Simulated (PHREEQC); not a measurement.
A solution holds 1.4 mmol/kgw H2S and 0.18 mmol/kgw ZnCl2, at 20 °C. Closed to the air; pH follows from the charge balance.

The numbers come from PHREEQC with the ion-association model, wateq4f.dat.

Problem. Give the saturation index SI = log(IAP/K) of Sphalerite (ZnS), ZnS(a) (ZnS), before anything precipitates. Which could form?

Solution. Sphalerite +3.02; ZnS(a) +0.40. Supersaturated: Sphalerite, ZnS(a). (pH 3.46.)

A positive SI says that a solid can form, not how fast.
